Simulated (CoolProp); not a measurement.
A single-stage vapour-compression cycle with R1234ze(E): evaporating at 319.15 K (dew point), condensing at 374.15 K (bubble point), superheat 0 K, subcooling 2 K, compressor efficiency 0.75, no pressure losses. Each further row changes one setting.

Values from CoolProp's reference Helmholtz-energy equation of state, Thol 2016.

```json
[
 {"case": "as stated", "cooling COP": "2.15", "pressure ratio": "3.43", "discharge temperature (K)": "380.7", "refrigerating effect (kJ/kg)": "60.8", "volumetric capacity (kJ/m³)": "2920"},
 {"case": "evaporating temperature 324.15 K", "cooling COP": "2.53", "pressure ratio": "3.02", "discharge temperature (K)": "380.4", "refrigerating effect (kJ/kg)": "63.4", "volumetric capacity (kJ/m³)": "3490"},
 {"case": "condensing temperature 369.15 K", "cooling COP": "2.70", "pressure ratio": "3.11", "discharge temperature (K)": "374.8", "refrigerating effect (kJ/kg)": "70.8", "volumetric capacity (kJ/m³)": "3400"},
 {"case": "subcooling 7 K", "cooling COP": "[?]", "pressure ratio": "3.43", "discharge temperature (K)": "380.7", "refrigerating effect (kJ/kg)": "[?]", "volumetric capacity (kJ/m³)": "3450"},
 {"case": "superheat 10 K", "cooling COP": "[?]", "pressure ratio": "3.43", "discharge temperature (K)": "[?]", "refrigerating effect (kJ/kg)": "[?]", "volumetric capacity (kJ/m³)": "3230"},
 {"case": "compressor efficiency 0.65", "cooling COP": "1.87", "pressure ratio": "3.43", "discharge temperature (K)": "383.0", "refrigerating effect (kJ/kg)": "60.8", "volumetric capacity (kJ/m³)": "2920"}
]
```

Task: Fill in the missing entries.

Result: 
- subcooling 7 K, cooling COP: 2.55
- subcooling 7 K, refrigerating effect (kJ/kg): 72.0
- superheat 10 K, cooling COP: 2.33
- superheat 10 K, discharge temperature (K): 388.2
- superheat 10 K, refrigerating effect (kJ/kg): 71.5
